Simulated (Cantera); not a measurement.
Source: NASA polynomial tables (part measured, part estimated), evaluated in Cantera. Values are per mole of reaction as written; species without (g) are pure solids or liquids, kept so even where they would boil at 1 bar. TiN: taken at fixed stoichiometry.

3 TiN + 5 NO(g) → 4 N2(g) + Ti3O5

| T (K) | ΔH° (kJ) | ΔS° (J/K) | ΔG° (kJ) | log10 K | condensed phases |
|---|---|---|---|---|---|
| 300 | (withheld) | (withheld) | (withheld) | (withheld) | TiN(s), Ti3O5(s) |
| 2373 | -1669.5 | -97.8 | -1437.5 | 31.64 | TiN(s), Ti3O5(l) |
| 2423 | -1667.7 | -97.0 | -1432.6 | 30.88 | TiN(s), Ti3O5(l) |
| 2473 | (withheld) | (withheld) | (withheld) | (withheld) | TiN(s), Ti3O5(l) |
| 2523 | (withheld) | (withheld) | (withheld) | (withheld) | TiN(s), Ti3O5(l) |
| 2573 | -1663.0 | -95.1 | -1418.2 | 28.79 | TiN(s), Ti3O5(l) |
| 2623 | -1661.5 | -94.6 | -1413.5 | 28.15 | TiN(s), Ti3O5(l) |
| 2673 | -1660.2 | -94.1 | -1408.8 | 27.53 | TiN(s), Ti3O5(l) |
| 2723 | -1658.9 | -93.6 | -1404.1 | 26.93 | TiN(s), Ti3O5(l) |
| 2773 | -1657.7 | -93.1 | -1399.4 | 26.36 | TiN(s), Ti3O5(l) |
| 2823 | -1656.5 | -92.7 | -1394.8 | 25.81 | TiN(s), Ti3O5(l) |
| 2873 | -1655.4 | -92.3 | -1390.1 | 25.27 | TiN(s), Ti3O5(l) |

### Question
Some entries are withheld; supply them.

### Answer

- 300, ΔH° (kJ): -1902.5
- 300, ΔS° (J/K): -248.6
- 300, ΔG° (kJ): -1828.0
- 300, log10 K: 318.27
- 2473, ΔH° (kJ): -1666.1
- 2473, ΔS° (J/K): -96.4
- 2473, ΔG° (kJ): -1427.8
- 2473, log10 K: 30.16
- 2523, ΔH° (kJ): -1664.5
- 2523, ΔS° (J/K): -95.7
- 2523, ΔG° (kJ): -1423.0
- 2523, log10 K: 29.46
